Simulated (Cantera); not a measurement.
Cantera run:

```python
import numpy as np
import cantera as ct

gas_names = """
    O2 N2
""".split()
cond_names = """
    Ti(a) TiN(s) TiO(a) TiO2(ru) Ti2O3(b) Ti3O5(b) Ti4O7(s)
""".split()


def load(file, names, dense=False):
    # The tables refer to 1 bar. Condensed volumes are neglected.
    table = {s.name: s for s in ct.Species.list_from_file(file)}
    out = []
    for n in names:
        d = dict(table[n].input_data)
        d["thermo"] = dict(d["thermo"], **{"reference-pressure": 1e5})
        if dense:
            d["equation-of-state"] = {"model": "constant-volume", "density": "1e6 g/cm^3"}
        out.append(ct.Species.from_dict(d))
    return out


species = {s.name: s for s in load("nasa_gas.yaml", gas_names) + load("nasa_condensed.yaml", cond_names)}
T = 875
g = {n: (s.thermo.h(T) - T * s.thermo.s(T)) / (ct.gas_constant * T * np.log(10)) for n, s in species.items()}
valid = cond_names  # the entries whose range holds T


def stable(la, lb):
    # potentials (over RT ln 10) of the two non-metals from log10 p(O2) and log10 p(N2) in bar
    mu = {}
    mu["O"] = (g["O2"] + la) / 2
    mu["N"] = (g["N2"] + lb) / 2
    cost = {}
    for n in valid:
        c = species[n].composition
        cost[n] = (g[n] - sum(c.get(e, 0) * m for e, m in mu.items())) / c["Ti"]
    return min(cost, key=cost.get)


results = []
for lb in [0, -2.6, -5.1, -7.7, -10.2, -12.8, -15.3, -17.9, -20.4, -23]:
    row = [stable(la, lb) for la in [-50, -46.2, -42.3, -38.5, -34.6, -30.8, -26.9, -23.1, -19.2, -15.4, -11.5, -7.7, -3.8, 0]]
    results.append(row)
    print(f"{lb:6.1f}  " + " ".join(f"{valid.index(n):x}" for n in row))
print("key: " + ", ".join(f"{i:x} {n}" for i, n in enumerate(valid)))
```

It prints:

```
   0.0  1 1 1 1 1 3 3 3 3 3 3 3 3 3
  -2.6  1 1 1 1 1 3 3 3 3 3 3 3 3 3
  -5.1  1 1 1 1 1 3 3 3 3 3 3 3 3 3
  -7.7  1 1 1 1 6 3 3 3 3 3 3 3 3 3
 -10.2  1 1 1 1 6 3 3 3 3 3 3 3 3 3
 -12.8  1 1 1 4 6 3 3 3 3 3 3 3 3 3
 -15.3  1 1 1 4 6 3 3 3 3 3 3 3 3 3
 -17.9  1 1 4 4 6 3 3 3 3 3 3 3 3 3
 -20.4  1 1 4 4 6 3 3 3 3 3 3 3 3 3
 -23.0  1 2 4 4 6 3 3 3 3 3 3 3 3 3
key: 0 Ti(a), 1 TiN(s), 2 TiO(a), 3 TiO2(ru), 4 Ti2O3(b), 5 Ti3O5(b), 6 Ti4O7(s)
```

Source: NASA polynomial tables (part measured, part estimated), evaluated in Cantera. TiN, TiO: taken at fixed stoichiometry. Not in the tables: Magnéli phases beyond Ti4O7, Ti2N.
